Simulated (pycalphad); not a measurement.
Source of the numbers: pycalphad with the COST 507 light-alloy database (1999); pressure 1 atm. The database dates from 1999; later assessments differ in places, in temperatures and in the compounds included. Phase fractions are per mole of atoms.

Q: Give the equilibrium state of Si-87.48Al-1.352C (wt.%) at 800 K.

A: 
```
T = 800.00 K, P = 101325 Pa, N = 1 mol of atoms
G = -30619 J/mol, H = 11525 J/mol, S = 52.68 J/(mol K)  (SER reference)
chemical potentials (J/mol): Si -21475, Al -30239, C -73875
phase             fraction      x(Si)      x(Al)       x(C)
FCC_A1              0.8422     0.0098     0.9902   2.74e-13
DIAMOND_A4          0.0903     1.0000    3.3e-07   1.94e-11
AL4SIC4             0.0675     0.1111     0.4444     0.4444
```

Q: Give the equilibrium state of Si-87.48Al-1.352C (wt.%) at 1325 K.

A: liquid, fraction 0.931, with 88.7 Al, <0.01 C wt.%; AL8SIC7, fraction 0.069, with 65.8 Al, 25.6 C wt.%.

Database names, with the compositions (at.%) that they take in these runs: AL8SIC7: Al 50 C 44 Si 6; AL4SIC4: Al 44 C 44 Si 11. FCC_A1 is fcc; DIAMOND_A4 is diamond (Si).
